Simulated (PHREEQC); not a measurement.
A made-up water analysis in mg/kgw, 80 °C, pH 6.92:

| constituent | mg/kgw |
|---|---|
| Na | 5760 |
| K | 428 |
| Ca | 714 |
| Mg | 247 |
| Cl | 11200 |
| S(6) as SO4 | 427 |
| Alkalinity as HCO3 | 1.08 |
| Ba | 2.75 |

Cl is adjusted to close the charge balance.
Valence states are taken as typed.

Equilibrium calculation in PHREEQC: Pitzer model, pitzer.dat.

```json
{
  "ionic_strength": "0.350 mol/kgw",
  "activity_of_water": "0.990",
  "specific_conductance": "71900 µS/cm",
  "density": "0.985 g/cm³",
  "osmotic_coefficient": "0.902"
}
```

```
species  molality  activity   log γ
-------  --------  --------  ------
Cl-         0.309     0.203  -0.182
Na+         0.251     0.175  -0.155
Ca+2       0.0178   0.00381  -0.670
K+         0.0109   0.00735  -0.173
Mg+2       0.0102   0.00237  -0.632
SO4-2     0.00445  0.000510  -0.940
Ba+2      2.00e-5   4.12e-6  -0.686
HCO3-     1.22e-5   8.10e-6  -0.179
OH-       3.62e-6   2.12e-6  -0.232
CO2       1.99e-6   2.09e-6   0.022
MgOH+     1.93e-6   1.75e-6  -0.043
H+        1.64e-7   1.20e-7  -0.135
HSO4-     4.65e-8   3.05e-8  -0.183
```

Precipitation was switched off in this run. Saturation is exceeded, for instance for Barite; the values hold only as long as no solid forms. Constants without temperature data keep their 25 °C values here.
